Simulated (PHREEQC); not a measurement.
PHREEQC input (ion-association model, phreeqc.dat):

```
SOLUTION 1
  temp 25
  units mol/kgw
  pH 7 charge
  F 0.234
  N(-3) 0.074
  Si 5.4e-07
END
```

Output (species under 1e-08 mol/kgw left out):

```
Initial solution 1.

-----------------------------Solution composition------------------------------

	Elements           Molality       Moles

	F                 2.340e-01   2.340e-01
	N(-3)             7.400e-02   7.400e-02
	Si                5.400e-07   5.400e-07

----------------------------Description of solution----------------------------

                                       pH  =   2.649      Charge balance
                                       pe  =   4.000
    Specific Conductance (µS/cm,  25°C)  = 7836
                        Density (g/cm³)  =   0.99947
                               Volume (L)  =   1.00647
                        Activity of water  =   0.995
                 Ionic strength (mol/kgw)  =   7.668e-02
                       Mass of water (kg)  =   1.000e+00
                 Total alkalinity (eq/kg)  =  -1.600e-01
                       Temperature (°C)  =  25.00
                  Electrical balance (eq)  =  -1.471e-15
 Percent error, 100*(Cat-|An|)/(Cat+|An|)  =  -0.00
                               Iterations  =  21
                                  Total H  = 1.114684e+02
                                  Total O  = 5.550622e+01

----------------------------Distribution of species----------------------------

                                               Log       Log       Log    mole V
   Species          Molality    Activity  Molality  Activity     Gamma  cm³/mol

   H+              2.682e-03   2.242e-03    -2.572    -2.649    -0.078      0.00
   H2O             5.551e+01   9.952e-01     1.744    -0.002     0.000     18.07
F             2.340e-01
   HF              1.316e-01   1.340e-01    -0.881    -0.873     0.008     12.50
   F-              5.097e-02   3.983e-02    -1.293    -1.400    -0.107     -1.08
   HF2-            2.571e-02   2.047e-02    -1.590    -1.689    -0.099     22.29
   SiF6-2          5.400e-07   2.208e-07    -6.268    -6.656    -0.388     43.50
N(-3)         7.400e-02
   NH4+            7.400e-02   5.678e-02    -1.131    -1.246    -0.115     18.15
   NH3             1.418e-08   1.443e-08    -7.848    -7.841     0.008     24.42
Si            5.400e-07
   SiF6-2          5.400e-07   2.208e-07    -6.268    -6.656    -0.388     43.50

------------------------------Saturation indices-------------------------------

  Phase               SI** log IAP   log K(298 K,   1 atm)

  Chalcedony      -14.29    -17.84   -3.55  SiO2
  H2(g)           -13.35    -16.45   -3.10  H2
  H2O(g)           -1.50     -0.00    1.50  H2O
  NH3(g)           -9.64     -7.84    1.80  NH3
  O2(g)           -56.59    -59.49   -2.89  O2
  Quartz          -13.86    -17.84   -3.98  SiO2
  SiO2(a)         -15.13    -17.84   -2.71  SiO2

**For a gas, SI = log10(fugacity). Fugacity = pressure * phi / 1 atm.
  For ideal gases, phi = 1.
```

No solid was allowed to form. SiF6-2 is the database's only silicon fluoride. Rows of some solids may be left out of the saturation table. The pe isn't typed and stays at its default of 4, so the indices of metals, sulfur and redox gases mean little. The printed conductance leaves out ions that have no diffusion coefficient in the database.
